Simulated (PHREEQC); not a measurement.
Model water analysis in mmol/kgw, 25 °C, pH 3.43, pe 10.4: Na 14; K 2.08; Ca 17.4; Mg 0.0841; Cl 10.5; S(6) 25.7; Al 4.25; Sr 0.252; Zn 0.0051; Ni 0.568.

Cl is adjusted to close the charge balance.
Valence states are taken as typed.

The numbers come from PHREEQC with the ion-association model, wateq4f.dat.

Problem. The ionic strength comes out as 0.0741 mol/kgw. What activity coefficients do Zn+2, SO4-2, NiCl+, AlOH+2, NaSO4- get?

Solution. Zn+2 0.44, SO4-2 0.41, NiCl+ 0.80, AlOH+2 0.42, NaSO4- 0.81.

This is a speciation only: nothing precipitates in the calculation. The solution is supersaturated, for example in Celestite, so a real one may precipitate; this is no full list.
